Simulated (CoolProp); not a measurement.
A single-stage vapour-compression cycle with the fluid: evaporating at 283.15 K (dew point), condensing at 339.15 K (bubble point), superheat 0 K, subcooling 0 K, compressor efficiency 0.6, no pressure losses. The same conditions are run with several fluids, on thermodynamics alone (safety and materials aside).

Computed with CoolProp (reference Helmholtz-energy equation of state of each fluid (trans-2-butene: Lemmon 2005; R1234ze(E): Thol 2016; R245ca: Zhou 2016; R1336mzz(E): Akasaka 2023; R1132(E): Akasaka 2024; dimethyl ether: Wu 2011)).

```tsv
fluid	cooling COP	pressure ratio	discharge temperature (K)	refrigerating effect (kJ/kg)	volumetric capacity (kJ/m³)
trans-2-butene	2.33	5.09	359.9	262	933
R1234ze(E)	2.00	4.77	352.5	96.8	1590
R245ca	[?]	7.23	[?]	134	423
R1336mzz(E)	2.02	6.06	342.1	81.3	660
R1132(E)	1.69	3.85	377.7	[?]	4300
dimethyl ether	2.30	4.44	375.2	280	2240
```

Fill in the missing entries.


- R245ca, cooling COP: 2.29
- R245ca, discharge temperature (K): 351.7
- R1132(E), refrigerating effect (kJ/kg): 118
